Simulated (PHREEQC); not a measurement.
Synthetic water in mmol/kgw, 25 °C, pH 2.81, pe 10.9:

| constituent | mmol/kgw |
|---|---|
| Na | 1.96 |
| K | 0.269 |
| Ca | 4.21 |
| Mg | 2.09 |
| Cl | 0.379 |
| S(6) | 9.17 |
| Fe(3) | 0.00284 |
| Ba | 0.02 |
| Pb | 0.00218 |
| Al | 0.658 |

Valence states are taken as typed.

Computed with PHREEQC (ion-association model, phreeqc.dat).

Each row changes one thing in this solution. No solid was allowed to form.

```tsv
case	ionic strength (mol/kgw)	SO4-2 (mol/kgw)	Ca+2 (mol/kgw)	Mg+2 (mol/kgw)	CaSO4 (mol/kgw)	MgSO4 (mol/kgw)	SI of Gypsum (CaSO4:2H2O)	SI of Anglesite (PbSO4)
as made	0.0249	0.00619	0.00313	0.00144	0.00106	0.000653	-0.64	-0.92
all concentrations times 2 at the same typed pH	0.0451	0.0115	0.00571	0.00256	0.00267	0.00162	-0.24	-0.56
Al from 0.658 to 0.329 mmol/kgw	0.0248	0.00642	0.00310	0.00142	0.00109	0.000670	-0.63	-0.91
temperature from 25 to 80 °C at the same typed pH	0.0213	0.00458	0.00312	0.00102	0.00105	0.00107	-0.64	-1.25
```

Complexes and solids missing from the database can't appear. Some of these states are supersaturated (in Barite, Hematite (slow to form), for instance). At this temperature some constants are extrapolated from 25 °C, and those without enthalpy data are left unchanged.
